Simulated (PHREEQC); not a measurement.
PHREEQC input (ion-association model, phreeqc.dat):

```
SOLUTION 1
  temp 70
  units mmol/kgw
  pH 7 charge
  C(4) 1.2
  K 1.67
  Cl 50.6
  Na 50.6
END
```

Output (species under 1e-08 mol/kgw left out):

```
Initial solution 1.

-----------------------------Solution composition------------------------------

	Elements           Molality       Moles

	C(4)              1.200e-03   1.200e-03
	Cl                5.060e-02   5.060e-02
	K                 1.670e-03   1.670e-03
	Na                5.060e-02   5.060e-02

----------------------------Description of solution----------------------------

                                       pH  =   8.846      Charge balance
                                       pe  =   4.000
    Specific Conductance (µS/cm,  70°C)  = 12441
                        Density (g/cm³)  =   0.97987
                               Volume (L)  =   1.02371
                        Activity of water  =   0.998
                 Ionic strength (mol/kgw)  =   5.209e-02
                       Mass of water (kg)  =   1.000e+00
                 Total alkalinity (eq/kg)  =   1.670e-03
                       Total CO2 (mol/kg)  =   1.200e-03
                       Temperature (°C)  =  70.00
                  Electrical balance (eq)  =   2.198e-17
 Percent error, 100*(Cat-|An|)/(Cat+|An|)  =   0.00
                               Iterations  =   6
                                  Total H  = 1.110134e+02
                                  Total O  = 5.550996e+01

----------------------------Distribution of species----------------------------

                                               Log       Log       Log    mole V
   Species          Molality    Activity  Molality  Activity     Gamma  cm³/mol

   OH-             1.426e-04   1.132e-04    -3.846    -3.946    -0.100     -3.90
   H2O             5.551e+01   9.982e-01     1.744    -0.001     0.000     18.43
C(4)          1.200e-03
   HCO3-           8.560e-04   6.957e-04    -3.068    -3.158    -0.090     26.08
   NaCO3-          2.461e-04   1.977e-04    -3.609    -3.704    -0.095      0.13
   CO3-2           8.331e-05   3.635e-05    -4.079    -4.440    -0.360     -6.41
   NaHCO3          1.260e-05   1.275e-05    -4.900    -4.895     0.005      1.80
   CO2             1.997e-06   2.021e-06    -5.700    -5.694     0.005     36.77
Cl            5.060e-02
   Cl-             5.060e-02   4.031e-02    -1.296    -1.395    -0.099     18.04
K             1.670e-03
   K+              1.670e-03   1.328e-03    -2.777    -2.877    -0.100     10.06
Na            5.060e-02
   Na+             5.034e-02   4.066e-02    -1.298    -1.391    -0.093      0.19
   NaCO3-          2.461e-04   1.977e-04    -3.609    -3.704    -0.095      0.13
   NaHCO3          1.260e-05   1.275e-05    -4.900    -4.895     0.005      1.80

------------------------------Saturation indices-------------------------------

  Phase               SI** log IAP   log K(343 K,   1 atm)

  CO2(g)           -3.85     -5.69   -1.85  CO2
  H2(g)           -25.88    -29.01   -3.14  H2
  H2O(g)           -0.52     -0.00    0.51  H2O
  Halite           -4.39     -2.79    1.60  NaCl
  O2(g)           -18.65    -21.74   -3.09  O2
  Sylvite          -5.37     -4.27    1.10  KCl

**For a gas, SI = log10(fugacity). Fugacity = pressure * phi / 1 atm.
  For ideal gases, phi = 1.
```

No solid was allowed to form. Away from 25 °C the constants follow the database's enthalpies or fits; those with neither stay at their 25 °C values. Rows of some solids may be left out of the saturation table. The pe isn't typed and stays at its default of 4, so the indices of metals, sulfur and redox gases mean little. Solids whose constants lack an enthalpy keep their 25 °C log K in the table.
